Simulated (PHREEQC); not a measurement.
PHREEQC input (ion-association model, wateq4f.dat):

```
SOLUTION 1
  temp 25
  units mmol/kgw
  pH 7 charge
  S(6) 59.4
  Al 7.6
  Na 40
END
```

Output (species under 1e-08 mol/kgw left out):

```
Initial solution 1.

-----------------------------Solution composition------------------------------

	Elements           Molality       Moles

	Al                7.600e-03   7.600e-03
	Na                4.000e-02   4.000e-02
	S(6)              5.940e-02   5.940e-02

----------------------------Description of solution----------------------------

                                       pH  =   1.612      Charge balance
                                       pe  =   4.000
                        Activity of water  =   0.998
                 Ionic strength (mol/kgw)  =   1.017e-01
                       Mass of water (kg)  =   1.000e+00
                 Total alkalinity (eq/kg)  =  -5.600e-02
                       Temperature (°C)  =  25.00
                  Electrical balance (eq)  =   1.847e-14
 Percent error, 100*(Cat-|An|)/(Cat+|An|)  =   0.00
                               Iterations  =  11
                                  Total H  = 1.110684e+02
                                  Total O  = 5.574382e+01

----------------------------Distribution of species----------------------------

                                               Log       Log       Log    mole V
   Species          Molality    Activity  Molality  Activity     Gamma  cm³/mol

   H+              2.962e-02   2.443e-02    -1.528    -1.612    -0.084      0.00
   H2O             5.551e+01   9.978e-01     1.744    -0.001     0.000     18.07
Al            7.600e-03
   AlSO4+          5.285e-03   4.097e-03    -2.277    -2.388    -0.111     (0)
   Al(SO4)2-       1.438e-03   1.115e-03    -2.842    -2.953    -0.111     (0)
   Al+3            8.533e-04   1.506e-04    -3.069    -3.822    -0.753     (0)
   AlHSO4+2        2.394e-05   8.873e-06    -4.621    -5.052    -0.431     (0)
   AlOH+2          1.590e-07   6.110e-08    -6.798    -7.214    -0.415     (0)
Na            4.000e-02
   Na+             3.836e-02   2.998e-02    -1.416    -1.523    -0.107     (0)
   NaSO4-          1.643e-03   1.293e-03    -2.784    -2.888    -0.104     (0)
S(6)          5.940e-02
   HSO4-           2.636e-02   2.044e-02    -1.579    -1.690    -0.111     (0)
   SO4-2           2.321e-02   8.606e-03    -1.634    -2.065    -0.431     (0)
   AlSO4+          5.285e-03   4.097e-03    -2.277    -2.388    -0.111     (0)
   NaSO4-          1.643e-03   1.293e-03    -2.784    -2.888    -0.104     (0)
   Al(SO4)2-       1.438e-03   1.115e-03    -2.842    -2.953    -0.111     (0)
   AlHSO4+2        2.394e-05   8.873e-06    -4.621    -5.052    -0.431     (0)

------------------------------Saturation indices-------------------------------

  Phase               SI** log IAP   log K(298 K,   1 atm)

  Al(OH)3(a)       -9.79      1.01   10.80  Al(OH)3
  Basaluminite    -23.94     -1.24   22.70  Al4(OH)10SO4
  Boehmite         -7.57      1.01    8.58  AlOOH
  Diaspore         -5.87      1.01    6.88  AlOOH
  Gibbsite         -7.10      1.01    8.11  Al(OH)3
  H2(g)           -11.22    -14.37   -3.15  H2
  H2O(g)           -1.51     -0.00    1.51  H2O
  Jurbanite        -1.05     -4.28   -3.23  AlOHSO4
  Mirabilite       -4.01     -5.12   -1.11  Na2SO4:10H2O
  O2(g)           -60.74    -63.63   -2.89  O2
  Thenardite       -4.93     -5.11   -0.18  Na2SO4

**For a gas, SI = log10(fugacity). Fugacity = pressure * phi / 1 atm.
  For ideal gases, phi = 1.
```

This is a speciation only: nothing precipitates in the calculation. Complexes and solids missing from the database can't appear. Rows of some solids may be left out of the saturation table. The pe isn't typed and stays at its default of 4, so the indices of metals, sulfur and redox gases mean little.
